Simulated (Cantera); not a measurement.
A freely propagating, adiabatic, planar premixed flame of C2H6 : O2 : N2 = 1 : 4.93 : 18.5 (molar parts), equivalence ratio 0.71, unburnt at 575 K and 7430 Torr; mixture-averaged transport, grid criteria slope 0.08 and curve 0.16, no radiation.

Cantera simulation using GRI-Mech 3.0 (53 species, 325 reactions); the numbers are that mechanism's predictions, not measurements. Burning velocities carry a grid error of a few per cent, more on coarse grids.

### Question
What does this change do: inlet temperature 575 to 325 K?

### Answer
```
quantity                     before      after
------------------------  ---------  ---------
laminar burning velocity  42.9 cm/s  12.3 cm/s
thermal thickness         0.0646 mm   0.105 mm
peak x(CH2CO)               0.00119    0.00101
peak x(CH3)                0.000493   0.000229
peak x(CH2O)                0.00117   0.000774
```
